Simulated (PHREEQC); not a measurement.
A made-up water analysis in mg/L, 20 °C, pH 5.77, pe 11.8: Na 0.917; K 2.53; Ca 0.273; Mg 0.865; Cl 1.02; S(6) as SO4 1.29; Alkalinity as HCO3 8.18; Pb 0.0824; Ba 0.0337.

Cl is adjusted to close the charge balance.
Valence states are taken as typed.

Model: ion-association model, wateq4f.dat, run in PHREEQC.

**Question.** Give the saturation index SI = log(IAP/K) of Barite (BaSO4), Anglesite (PbSO4), Cerrusite (PbCO3), Pb(OH)2 (Pb(OH)2), Gypsum (CaSO4:2H2O), before anything precipitates. Which could form?

**Answer.** Barite -1.50; Anglesite -3.59; Cerrusite -1.79; Pb(OH)2 -3.29; Gypsum -5.52. All of them are undersaturated. (pH 5.77.)

A positive SI says that a solid can form, not how fast.
